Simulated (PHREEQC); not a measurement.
Part of a PHREEQC output (ion-association model, phreeqc.dat) (species under 1e-09 mol/kgw left out):

```
Initial solution 1.

-----------------------------Solution composition------------------------------

	Elements           Molality       Moles

	Br                2.100e-02   2.100e-02
	Mn(2)             2.200e-02   2.200e-02
	S(6)              2.540e-02   2.540e-02
	Zn                3.400e-03   3.400e-03

----------------------------Description of solution----------------------------

                                       pH  =   2.013      Charge balance
                                       pe  =   4.000
    Specific Conductance (µS/cm,  60°C)  = 14219
                        Density (g/cm³)  =   0.98788
                               Volume (L)  =   1.01791
                        Activity of water  =   0.999
                 Ionic strength (mol/kgw)  =   7.360e-02
                       Mass of water (kg)  =   1.000e+00
                 Total alkalinity (eq/kg)  =  -2.100e-02
                       Temperature (°C)  =  60.00
                  Electrical balance (eq)  =   1.893e-11
 Percent error, 100*(Cat-|An|)/(Cat+|An|)  =   0.00
                               Iterations  =   9
                                  Total H  = 1.110334e+02
                                  Total O  = 5.560782e+01

----------------------------Distribution of species----------------------------

                                               Log       Log       Log    mole V
   Species          Molality    Activity  Molality  Activity     Gamma  cm³/mol

   H+              1.171e-02   9.707e-03    -1.931    -2.013    -0.082      0.00
   H2O             5.551e+01   9.987e-01     1.744    -0.001     0.000     18.32
Br            2.100e-02
   Br-             2.099e-02   1.606e-02    -1.678    -1.794    -0.116     25.37
   ZnBr+           5.103e-06   4.012e-06    -5.292    -5.397    -0.104     (0)
   ZnBr2           2.522e-08   2.565e-08    -7.598    -7.591     0.007     (0)
Mn(2)         2.200e-02
   Mn+2            1.536e-02   6.353e-03    -1.813    -2.197    -0.384    -18.56
   MnSO4           6.635e-03   6.749e-03    -2.178    -2.171     0.007     12.23
S(6)          2.540e-02
   HSO4-           9.289e-03   7.304e-03    -2.032    -2.136    -0.104     41.68
   SO4-2           8.457e-03   3.287e-03    -2.073    -2.483    -0.410     17.26
   MnSO4           6.635e-03   6.749e-03    -2.178    -2.171     0.007     12.23
   ZnSO4           9.159e-04   9.315e-04    -3.038    -3.031     0.007     17.98
   Zn(SO4)2-2      5.117e-05   1.955e-05    -4.291    -4.709    -0.418      7.70
Zn            3.400e-03
   Zn+2            2.428e-03   9.499e-04    -2.615    -3.022    -0.408    -26.63
   ZnSO4           9.159e-04   9.315e-04    -3.038    -3.031     0.007     17.98
   Zn(SO4)2-2      5.117e-05   1.955e-05    -4.291    -4.709    -0.418      7.70
   ZnBr+           5.103e-06   4.012e-06    -5.292    -5.397    -0.104     (0)
   ZnBr2           2.522e-08   2.565e-08    -7.598    -7.591     0.007     (0)
   ZnOH+           1.467e-09   1.153e-09    -8.834    -8.938    -0.104     (0)

------------------------------Saturation indices-------------------------------

  Phase               SI** log IAP   log K(333 K,   1 atm)

  H2(g)           -12.17    -15.31   -3.14  H2
  H2O(g)           -0.71     -0.00    0.71  H2O
  Hausmannite     -35.77     17.51   53.28  Mn3O4
  Manganite       -17.50      7.84   25.34  MnOOH
  O2(g)           -48.59    -51.65   -3.06  O2
  Pyrochroite     -13.37      1.83   15.20  Mn(OH)2
  Pyrolusite      -22.51     13.85   36.37  MnO2:H2O
  Zn(OH)2(e)      -10.50      1.00   11.50  Zn(OH)2

**For a gas, SI = log10(fugacity). Fugacity = pressure * phi / 1 atm.
  For ideal gases, phi = 1.
```

What share of the S does its main species hold, and what mean charge does dissolved S carry?

HSO4- holds 37 % of the S; over all its species the charge per S is -1.04.

This is a speciation only: nothing precipitates in the calculation. Complexes and solids missing from the database can't appear. Away from 25 °C the constants follow the database's enthalpies or fits; those with neither stay at their 25 °C values. Rows of some solids may be left out of the saturation table. The pe isn't typed and stays at its default of 4, so the indices of metals, sulfur and redox gases mean little. Solids whose constants lack an enthalpy keep their 25 °C log K in the table.
